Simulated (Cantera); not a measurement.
Cantera run, input and output.

```python
import numpy as np
import cantera as ct

gas = ct.Solution("gri30.yaml")
gas.TPX = 423, 380000, {'C2H4': 1, 'O2': 2.31, 'N2': 6.69}
inlet = ct.Reservoir(gas, clone=True)
gas.equilibrate("HP")  # start burning
reactor = ct.IdealGasConstPressureReactor(gas, energy="on", clone=False)
exhaust = ct.Reservoir(gas, clone=True)
tau = [0.045, 0.02, 0.0089, 0.004, 0.0018, 0.00079, 0.00035, 0.00016, 6.9e-05, 3.1e-05][0]
for a, b in ((inlet, reactor), (reactor, exhaust)):
    ct.MassFlowController(a, b, mdot=lambda t: reactor.mass / tau)
net = ct.ReactorNet([reactor])
show = ['C2H4', 'O2', 'OH', 'CH2O', 'CH4', 'H2']

rows = []
print(f"{'tau/s':>10s}{'T/K':>9s}" + "".join(f"{s:>11s}" for s in show))
for tau in [0.045, 0.02, 0.0089, 0.004, 0.0018, 0.00079, 0.00035, 0.00016, 6.9e-05, 3.1e-05]:
    net.initial_time = 0.0
    net.advance(30 * tau)
    before = gas.X
    net.advance(40 * tau)
    drift = np.max(np.abs(gas.X - before) / (gas.X + 1e-9))
    rows.append([gas.T, *gas[show].X, drift])
    print(f"{tau:10.3e}{gas.T:9.1f}" + "".join(f"{x:11.3e}" for x in gas[show].X))
```

Output:

```
     tau/s      T/K       C2H4         O2         OH       CH2O        CH4         H2
 4.500e-02   2639.5  3.391e-07  9.848e-04  5.114e-03  1.005e-07  1.467e-07  2.919e-02
 2.000e-02   2637.5  7.498e-07  1.043e-03  5.220e-03  2.142e-07  3.111e-07  2.922e-02
 8.900e-03   2633.2  1.627e-06  1.165e-03  5.435e-03  4.490e-07  6.213e-07  2.927e-02
 4.000e-03   2624.9  3.405e-06  1.403e-03  5.828e-03  8.957e-07  1.124e-06  2.938e-02
 1.800e-03   2609.9  6.878e-06  1.838e-03  6.468e-03  1.684e-06  1.817e-06  2.961e-02
 7.900e-04   2584.8  1.374e-05  2.594e-03  7.408e-03  3.037e-06  2.699e-06  3.002e-02
 3.500e-04   2548.5  2.671e-05  3.756e-03  8.542e-03  5.217e-06  3.827e-06  3.065e-02
 1.600e-04   2502.6  5.083e-05  5.352e-03  9.650e-03  8.716e-06  5.538e-06  3.143e-02
 6.900e-05   2443.4  1.049e-04  7.735e-03  1.059e-02  1.565e-05  9.224e-06  3.236e-02
 3.100e-05   2378.9  2.232e-04  1.109e-02  1.095e-02  2.933e-05  1.762e-05  3.321e-02
```

Computed with Cantera and GRI-Mech 3.0 (53 species, 325 reactions). GRI-Mech 3.0 was tuned for natural gas; its chemistry of ethylene as a main component is partial and can be far from experiment.
